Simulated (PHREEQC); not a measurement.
PHREEQC input (ion-association model, phreeqc.dat):

```
SOLUTION 1
  temp 25
  units mmol/kgw
  pH 7 charge
  C(4) 2.1
  K 2.1
END
```

Output (species under 1e-08 mol/kgw left out):

```
Initial solution 1.

-----------------------------Solution composition------------------------------

	Elements           Molality       Moles

	C(4)              2.100e-03   2.100e-03
	K                 2.100e-03   2.100e-03

----------------------------Description of solution----------------------------

                                       pH  =   8.277      Charge balance
                                       pe  =   4.000
    Specific Conductance (µS/cm,  25°C)  = 240
                        Density (g/cm³)  =   0.99718
                               Volume (L)  =   1.00304
                        Activity of water  =   1.000
                 Ionic strength (mol/kgw)  =   2.121e-03
                       Mass of water (kg)  =   1.000e+00
                 Total alkalinity (eq/kg)  =   2.100e-03
                       Total CO2 (mol/kg)  =   2.100e-03
                       Temperature (°C)  =  25.00
                  Electrical balance (eq)  =   8.375e-17
 Percent error, 100*(Cat-|An|)/(Cat+|An|)  =   0.00
                               Iterations  =   6
                                  Total H  = 1.110145e+02
                                  Total O  = 5.551250e+01

----------------------------Distribution of species----------------------------

                                               Log       Log       Log    mole V
   Species          Molality    Activity  Molality  Activity     Gamma  cm³/mol

   OH-             2.017e-06   1.916e-06    -5.695    -5.718    -0.022     -4.09
   H2O             5.551e+01   9.999e-01     1.744    -0.000     0.000     18.07
C(4)          2.100e-03
   HCO3-           2.056e-03   1.955e-03    -2.687    -2.709    -0.022     24.70
   CO2             2.321e-05   2.323e-05    -4.634    -4.634     0.000     34.43
   CO3-2           2.120e-05   1.736e-05    -4.674    -4.760    -0.087     -5.22
K             2.100e-03
   K+              2.100e-03   1.995e-03    -2.678    -2.700    -0.022      9.02

------------------------------Saturation indices-------------------------------

  Phase               SI** log IAP   log K(298 K,   1 atm)

  CO2(g)           -3.17     -4.63   -1.47  CO2
  H2(g)           -24.60    -27.70   -3.10  H2
  H2O(g)           -1.50     -0.00    1.50  H2O
  O2(g)           -34.08    -36.97   -2.89  O2

**For a gas, SI = log10(fugacity). Fugacity = pressure * phi / 1 atm.
  For ideal gases, phi = 1.
```

Precipitation was switched off in this run. Complexes and solids missing from the database can't appear. Rows of some solids may be left out of the saturation table. The pe isn't typed and stays at its default of 4, so the indices of metals, sulfur and redox gases mean little.
